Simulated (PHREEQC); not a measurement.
Consider water at 25 °C with 0.063 mol MnSO4, 0.0031 mol ZnCl2 and 0.00011 mol NaCl per kg of water. Closed to the air; pH follows from the charge balance.

The numbers come from PHREEQC with the ion-association model, wateq4f.dat.

Problem. Give the saturation index SI = log(IAP/K) of Zincite(c) (ZnO), Zn(OH)2-e (Zn(OH)2), Pyrochroite (Mn(OH)2), Goslarite (ZnSO4:7H2O), Zn(OH)2-a (Zn(OH)2), before anything precipitates. Which could form?

Solution. Zincite(c) -2.11; Zn(OH)2-e -2.47; Pyrochroite -4.75; Goslarite -3.29; Zn(OH)2-a -3.42. All of them are undersaturated. (pH 6.16.)
